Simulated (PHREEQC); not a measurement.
PHREEQC input (ion-association model, wateq4f.dat):

```
SOLUTION_SPECIES
  PO4-3 + 3H+ = H3PO4  # constants of phreeqc.dat
    -log_k 21.721
    -delta_h -10.1 kJ
SOLUTION 1
  temp 25
  units mol/kgw
  pH 7 charge
  P 0.0044
  Na 0.0044
  F 0.00013
  Si 1.8e-07
END
```

Output:

```
Initial solution 1.

-----------------------------Solution composition------------------------------

	Elements           Molality       Moles

	F                 1.300e-04   1.300e-04
	Na                4.400e-03   4.400e-03
	P                 4.400e-03   4.400e-03
	Si                1.800e-07   1.800e-07

----------------------------Description of solution----------------------------

                                       pH  =   4.133      Charge balance
                                       pe  =   4.000
                        Activity of water  =   1.000
                 Ionic strength (mol/kgw)  =   4.483e-03
                       Mass of water (kg)  =   1.000e+00
                 Total alkalinity (eq/kg)  =  -1.300e-04
                       Temperature (°C)  =  25.00
                  Electrical balance (eq)  =   1.752e-12
 Percent error, 100*(Cat-|An|)/(Cat+|An|)  =   0.00
                               Iterations  =  10
                                  Total H  = 1.110214e+02
                                  Total O  = 5.552382e+01

----------------------------Distribution of species----------------------------

                                               Log       Log       Log    mole V
   Species          Molality    Activity  Molality  Activity     Gamma  cm³/mol

   H+              7.859e-05   7.360e-05    -4.105    -4.133    -0.029      0.00
   OH-             1.463e-10   1.360e-10    -9.835    -9.866    -0.032     (0)
   H2O             5.551e+01   9.998e-01     1.744    -0.000     0.000     18.07
F             1.300e-04
   F-              1.177e-04   1.094e-04    -3.929    -3.961    -0.032     (0)
   HF              1.206e-05   1.207e-05    -4.919    -4.918     0.000     (0)
   NaF             2.576e-07   2.578e-07    -6.589    -6.589     0.000     (0)
   HF2-            5.451e-09   5.068e-09    -8.263    -8.295    -0.032     (0)
   H2F2            3.795e-10   3.799e-10    -9.421    -9.420     0.000     (0)
   SiF6-2          1.821e-17   1.372e-17   -16.740   -16.863    -0.123     (0)
H(0)          7.662e-20
   H2              3.831e-20   3.835e-20   -19.417   -19.416     0.000     (0)
Na            4.400e-03
   Na+             4.400e-03   4.096e-03    -2.357    -2.388    -0.031     (0)
   NaF             2.576e-07   2.578e-07    -6.589    -6.589     0.000     (0)
   NaHPO4-         2.932e-08   2.733e-08    -7.533    -7.563    -0.031     (0)
O(0)          0.000e+00
   O2              0.000e+00   0.000e+00   -53.548   -53.548     0.000     (0)
P             4.400e-03
   H2PO4-          4.352e-03   4.056e-03    -2.361    -2.392    -0.031     (0)
   H3PO4           4.391e-05   4.395e-05    -4.357    -4.357     0.000     (0)
   HPO4-2          4.542e-06   3.422e-06    -5.343    -5.466    -0.123     (0)
   NaHPO4-         2.932e-08   2.733e-08    -7.533    -7.563    -0.031     (0)
   PO4-3           3.965e-14   2.096e-14   -13.402   -13.679    -0.277     (0)
Si            1.800e-07
   H4SiO4          1.800e-07   1.802e-07    -6.745    -6.744     0.000     (0)
   H3SiO4-         3.880e-13   3.610e-13   -12.411   -12.443    -0.031     (0)
   SiF6-2          1.821e-17   1.372e-17   -16.740   -16.863    -0.123     (0)
   H2SiO4-2        4.419e-22   3.336e-22   -21.355   -21.477    -0.122     (0)

------------------------------Saturation indices-------------------------------

  Phase               SI** log IAP   log K(298 K,   1 atm)

  Chalcedony       -3.19     -6.74   -3.55  SiO2
  Cristobalite     -3.16     -6.74   -3.59  SiO2
  H2(g)           -16.27    -19.42   -3.15  H2
  H2O(g)           -1.51     -0.00    1.51  H2O
  O2(g)           -50.66    -53.55   -2.89  O2
  Quartz           -2.76     -6.74   -3.98  SiO2
  Silicagel        -3.73     -6.74   -3.02  SiO2
  SiO2(a)          -4.03     -6.74   -2.71  SiO2

**For a gas, SI = log10(fugacity). Fugacity = pressure * phi / 1 atm.
  For ideal gases, phi = 1.
```

No solid was allowed to form. Species that the database lacks are ignored. H3PO4, which wateq4f.dat lacks, is added to it with the constant of phreeqc.dat. SiF6-2 is the database's only silicon fluoride. Rows of some solids may be left out of the saturation table. The pe isn't typed and stays at its default of 4, so the indices of metals, sulfur and redox gases mean little.
